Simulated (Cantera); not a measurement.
Input: 1 mol TiC, 0.48 mol N₂, at 1 atm.

Cantera equilibrium calculation (NASA polynomials, part measured and part estimated; ideal gas, pure solids and liquids). Candidate condensed phases: C, Ti, TiC, TiN; 26 gas species. Ions and electrons are included (thermal ionisation). Rates play no part.

Problem. At 3977 °C, list the 7 most abundant gas species with their mole fractions, and the condensed phases.

Solution. Ti 0.509, N₂ 0.208, C₃ 0.0925, CN 0.0704, C 0.0652, C₂ 0.0389, Ti+ 0.00418. Condensed: gas only.
